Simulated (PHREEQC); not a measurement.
Part of a PHREEQC output (ion-association model, wateq4f.dat) (species under 1e-09 mol/kgw left out):

```
Initial solution 1.

-----------------------------Solution composition------------------------------

	Elements           Molality       Moles

	Br                5.000e-02   5.000e-02
	Cd                2.500e-02   2.500e-02
	Cl                8.300e-04   8.300e-04
	F                 3.800e-02   3.800e-02
	K                 8.300e-04   8.300e-04
	Na                1.900e-02   1.900e-02

----------------------------Description of solution----------------------------

                                       pH  =   3.047      Charge balance
                                       pe  =   4.000
                        Activity of water  =   0.998
                 Ionic strength (mol/kgw)  =   5.814e-02
                       Mass of water (kg)  =   1.000e+00
                 Total alkalinity (eq/kg)  =  -1.900e-02
                       Temperature (°C)  =  10.00
                  Electrical balance (eq)  =  -1.190e-14
 Percent error, 100*(Cat-|An|)/(Cat+|An|)  =  -0.00
                               Iterations  =  10
                                  Total H  = 1.110314e+02
                                  Total O  = 5.550622e+01

----------------------------Distribution of species----------------------------

                                               Log       Log       Log    mole V
   Species          Molality    Activity  Molality  Activity     Gamma  cm³/mol

   H+              1.054e-03   8.965e-04    -2.977    -3.047    -0.070      0.00
   H2O             5.551e+01   9.981e-01     1.744    -0.001     0.000     18.02
Br            5.000e-02
   Br-             3.131e-02   2.557e-02    -1.504    -1.592    -0.088     (0)
   CdBr+           1.550e-02   1.265e-02    -1.810    -1.898    -0.088     (0)
   CdBr2           1.595e-03   1.616e-03    -2.797    -2.792     0.006     (0)
Cd            2.500e-02
   CdBr+           1.550e-02   1.265e-02    -1.810    -1.898    -0.088     (0)
   Cd+2            7.002e-03   3.112e-03    -2.155    -2.507    -0.352     (0)
   CdBr2           1.595e-03   1.616e-03    -2.797    -2.792     0.006     (0)
   CdF+            7.053e-04   5.759e-04    -3.152    -3.240    -0.088     (0)
   CdCl+           1.807e-04   1.475e-04    -3.743    -3.831    -0.088     (0)
   CdF2            2.098e-05   2.126e-05    -4.678    -4.672     0.006     (0)
   CdCl2           2.997e-07   3.037e-07    -6.523    -6.518     0.006     (0)
Cl            8.300e-04
   Cl-             6.487e-04   5.233e-04    -3.188    -3.281    -0.093     (0)
   CdCl+           1.807e-04   1.475e-04    -3.743    -3.831    -0.088     (0)
   CdCl2           2.997e-07   3.037e-07    -6.523    -6.518     0.006     (0)
F             3.800e-02
   F-              1.826e-02   1.470e-02    -1.739    -1.833    -0.094     (0)
   HF              1.502e-02   1.522e-02    -1.823    -1.818     0.006     (0)
   H2F2            1.004e-03   1.018e-03    -2.998    -2.992     0.006     (0)
   HF2-            9.216e-04   7.420e-04    -3.035    -3.130    -0.094     (0)
   CdF+            7.053e-04   5.759e-04    -3.152    -3.240    -0.088     (0)
   NaF             1.289e-04   1.307e-04    -3.890    -3.884     0.006     (0)
   CdF2            2.098e-05   2.126e-05    -4.678    -4.672     0.006     (0)
K             8.300e-04
   K+              8.300e-04   6.696e-04    -3.081    -3.174    -0.093     (0)
Na            1.900e-02
   Na+             1.887e-02   1.545e-02    -1.724    -1.811    -0.087     (0)
   NaF             1.289e-04   1.307e-04    -3.890    -3.884     0.006     (0)

------------------------------Saturation indices-------------------------------

  Phase               SI** log IAP   log K(283 K,   1 atm)

  Cd(gamma)       -24.80    -10.51   14.29  Cd
  Cd(OH)2         -10.06      3.59   13.65  Cd(OH)2
  Cd(OH)2(a)      -10.95      3.59   14.54  Cd(OH)2
  CdBr2:4H2O       -2.99     -5.69   -2.70  CdBr2:4H2O
  CdCl2            -8.56     -9.07   -0.51  CdCl2
  CdCl2:2.5H2O     -7.07     -9.07   -2.01  CdCl2:2.5H2O
  CdCl2:H2O        -7.43     -9.07   -1.64  CdCl2:H2O
  CdF2             -3.57     -6.17   -2.60  CdF2
  CdMetal         -24.70    -10.51   14.19  Cd
  CdOHCl           -6.55     -2.74    3.81  CdOHCl
  H2(g)           -14.09    -17.18   -3.08  H2
  H2O(g)           -1.92     -0.00    1.92  H2O
  Halite           -6.64     -5.09    1.55  NaCl
  Monteponite     -11.14      3.59   14.73  CdO
  O2(g)           -60.36    -63.13   -2.77  O2

**For a gas, SI = log10(fugacity). Fugacity = pressure * phi / 1 atm.
  For ideal gases, phi = 1.
```

Task: What share of the F does its main species hold, and what mean charge does dissolved F carry?

Result: F- holds 48 % of the F; over all its species the charge per F is -0.49.

This is a speciation only: nothing precipitates in the calculation. wateq4f.dat counts part of the HF as a dimer, H2F2, which phreeqc.dat doesn't know; its constant is uncertain. Away from 25 °C the constants follow the database's enthalpies or fits; those with neither stay at their 25 °C values. Rows of some solids may be left out of the saturation table. The pe isn't typed and stays at its default of 4, so the indices of metals, sulfur and redox gases mean little. Solids whose constants lack an enthalpy keep their 25 °C log K in the table.
